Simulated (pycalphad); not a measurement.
CALPHAD calculation (pycalphad, COST 507 light-alloy database (1999)), 1 atm. The data set is of 1999 and partly superseded. Amounts are mole fractions of atoms.

Question: Compare equilibrium and Scheil-Gulliver solidification of Ti-3.55Si (at.%).

Answer: Both start at the liquidus, 1879 K. In full equilibrium the last liquid goes at 1653 K (range 226 K), and at 1650 K the alloy holds bcc. With no diffusion in the solid (Scheil-Gulliver, steps of 4 K) the liquid lasts to an invariant point at 1613 K (range 266 K), where the last 0.21 of it freezes; the solid then holds bcc 0.95, SI3TI5 0.05.

```csv
"last step ahead of the change, T (K)",liquid left there,liquid composition there (at.%),solids forming below it
1879,1.00,3.5 Si,bcc
1613,0.21,13.1 Si,bcc + SI3TI5
```
Solids once formed stay as they are in this model, so peritectic reactions do not proceed; the changes are located to one step.
